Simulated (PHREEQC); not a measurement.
Part of a PHREEQC output (ion-association model, wateq4f.dat) (species under 1e-09 mol/kgw left out):

```
Initial solution 1.

-----------------------------Solution composition------------------------------

	Elements           Molality       Moles

	Ni                2.200e-02   2.200e-02
	S(6)              2.200e-02   2.200e-02

----------------------------Description of solution----------------------------

                                       pH  =   6.128      Charge balance
                                       pe  =   4.000
                        Activity of water  =   0.999
                 Ionic strength (mol/kgw)  =   5.731e-02
                       Mass of water (kg)  =   1.000e+00
                 Total alkalinity (eq/kg)  =   7.334e-17
                       Temperature (°C)  =  25.00
                  Electrical balance (eq)  =  -7.782e-14
 Percent error, 100*(Cat-|An|)/(Cat+|An|)  =  -0.00
                               Iterations  =   5
                                  Total H  = 1.110124e+02
                                  Total O  = 5.559422e+01

----------------------------Distribution of species----------------------------

                                               Log       Log       Log    mole V
   Species          Molality    Activity  Molality  Activity     Gamma  cm³/mol

   H+              8.787e-07   7.453e-07    -6.056    -6.128    -0.071      0.00
   OH-             1.673e-08   1.342e-08    -7.776    -7.872    -0.096     (0)
   H2O             5.551e+01   9.994e-01     1.744    -0.000     0.000     18.07
Ni            2.200e-02
   Ni+2            1.433e-02   6.268e-03    -1.844    -2.203    -0.359     (0)
   NiSO4           7.666e-03   7.768e-03    -2.115    -2.110     0.006     (0)
   Ni(SO4)2-2      6.059e-06   2.651e-06    -5.218    -5.577    -0.359     (0)
   NiOH+           1.427e-06   1.160e-06    -5.846    -5.935    -0.090     (0)
   Ni(OH)2         1.112e-09   1.127e-09    -8.954    -8.948     0.006     (0)
S(6)          2.200e-02
   SO4-2           1.432e-02   6.355e-03    -1.844    -2.197    -0.353     (0)
   NiSO4           7.666e-03   7.768e-03    -2.115    -2.110     0.006     (0)
   Ni(SO4)2-2      6.059e-06   2.651e-06    -5.218    -5.577    -0.359     (0)
   HSO4-           5.668e-07   4.605e-07    -6.247    -6.337    -0.090     (0)

------------------------------Saturation indices-------------------------------

  Phase               SI** log IAP   log K(298 K,   1 atm)

  Bunsenite        -2.40     10.05   12.45  NiO
  H2(g)           -20.26    -23.41   -3.15  H2
  H2O(g)           -1.51     -0.00    1.51  H2O
  Morenosite       -2.04     -4.40   -2.36  NiSO4:7H2O
  Ni(OH)2          -0.75     10.05   10.80  Ni(OH)2
  Ni4(OH)6SO4      -6.24     25.76   32.00  Ni4(OH)6SO4
  O2(g)           -42.68    -45.57   -2.89  O2
  Retgersite       -2.36     -4.40   -2.04  NiSO4:6H2O

**For a gas, SI = log10(fugacity). Fugacity = pressure * phi / 1 atm.
  For ideal gases, phi = 1.
```

### Question
What share of the S does its main species hold, and what mean charge does dissolved S carry?

### Answer
SO4-2 holds 65 % of the S; over all its species the charge per S is -1.30.

Precipitation was switched off in this run. Rows of some solids may be left out of the saturation table. The pe isn't typed and stays at its default of 4, so the indices of metals, sulfur and redox gases mean little.
